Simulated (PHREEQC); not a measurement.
PHREEQC input (ion-association model, phreeqc.dat):

```
SOLUTION 1
  temp 25
  pressure 50
  units mol/kgw
  pH 7 charge
  S(6) 0.014
  Na 0.144
  F 0.13
END
```

Output:

```
Initial solution 1.

-----------------------------Solution composition------------------------------

	Elements           Molality       Moles

	F                 1.300e-01   1.300e-01
	Na                1.440e-01   1.440e-01
	S(6)              1.400e-02   1.400e-02

----------------------------Description of solution----------------------------

                                       pH  =   4.051      Charge balance
                                       pe  =   4.000
    Specific Conductance (µS/cm,  25°C)  = 11607
                        Density (g/cm³)  =   1.00612
                               Volume (L)  =   1.00102
                        Activity of water  =   0.995
                 Ionic strength (mol/kgw)  =   1.485e-01
                       Mass of water (kg)  =   1.000e+00
                 Total alkalinity (eq/kg)  =  -1.400e-02
                       Temperature (°C)  =  25.00
                           Pressure (atm)  = 50.00
                  Electrical balance (eq)  =  -5.429e-13
 Percent error, 100*(Cat-|An|)/(Cat+|An|)  =  -0.00
                               Iterations  =   8
                                  Total H  = 1.110264e+02
                                  Total O  = 5.556222e+01

----------------------------Distribution of species----------------------------

                                               Log       Log       Log    mole V
   Species          Molality    Activity  Molality  Activity     Gamma  cm³/mol

   H+              1.098e-04   8.889e-05    -3.960    -4.051    -0.092      0.00
   OH-             1.618e-10   1.183e-10    -9.791    -9.927    -0.136     -3.44
   H2O             5.551e+01   9.953e-01     1.744    -0.002     0.000     18.03
F             1.300e-01
   F-              1.077e-01   7.875e-02    -0.968    -1.104    -0.136     -0.85
   HF              9.876e-03   1.022e-02    -2.005    -1.991     0.015     12.60
   NaF             4.497e-03   4.654e-03    -2.347    -2.332     0.015      7.41
   HF2-            3.974e-03   3.023e-03    -2.401    -2.520    -0.119     22.41
H(0)          1.021e-19
   H2              5.105e-20   5.282e-20   -19.292   -19.277     0.015     28.58
Na            1.440e-01
   Na+             1.370e-01   1.046e-01    -0.863    -0.981    -0.117     -0.85
   NaF             4.497e-03   4.654e-03    -2.347    -2.332     0.015      7.41
   NaSO4-          2.544e-03   1.946e-03    -2.594    -2.711    -0.116     16.63
   NaOH            1.186e-21   1.227e-21   -20.926   -20.911     0.015     (0)
O(0)          0.000e+00
   O2              0.000e+00   0.000e+00   -53.889   -53.874     0.015     30.33
S(6)          1.400e-02
   SO4-2           1.142e-02   3.726e-03    -1.943    -2.429    -0.486     15.61
   NaSO4-          2.544e-03   1.946e-03    -2.594    -2.711    -0.116     16.63
   HSO4-           4.028e-05   3.064e-05    -4.395    -4.514    -0.119     40.49

------------------------------Saturation indices-------------------------------

  Phase               SI** log IAP   log K(298 K,  50 atm)

  H2(g)           -16.15    -19.28   -3.13  H2
  H2O(g)           -1.49     -0.00    1.49  H2O
  O2(g)           -50.96    -53.87   -2.92  O2

**For a gas, SI = log10(fugacity). Fugacity = pressure * phi / 1 atm.
  For ideal gases, phi = 1.
```

Precipitation was switched off in this run. Under pressure, the constants of complexes without a molar volume in the database are unreliable. Rows of some solids may be left out of the saturation table. The pe isn't typed and stays at its default of 4, so the indices of metals, sulfur and redox gases mean little. Solids without a molar volume get a wrong pressure term in the table.
